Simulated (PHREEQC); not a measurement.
Hard or scaling water (model solution)

Consider water at 85 °C with 0.00011 mol/kgw CaSO4, 0.00017 mol/kgw NaF and 1.3e-05 mol/kgw (NH4)2HPO4. Closed to the air; pH follows from the charge balance.

Computed with PHREEQC (ion-association model, phreeqc.dat).

### Question
Give the saturation index SI = log(IAP/K) of Hydroxyapatite (Ca5(PO4)3OH), Fluorite (CaF2), Gypsum (CaSO4:2H2O), before anything precipitates. Which could form?

### Answer
Hydroxyapatite -0.31; Fluorite -1.40; Gypsum -3.28. All of them are undersaturated. (pH 6.97.)

At this temperature some constants are extrapolated from 25 °C, and those without enthalpy data are left unchanged.

A positive SI says that a solid can form, not how fast.
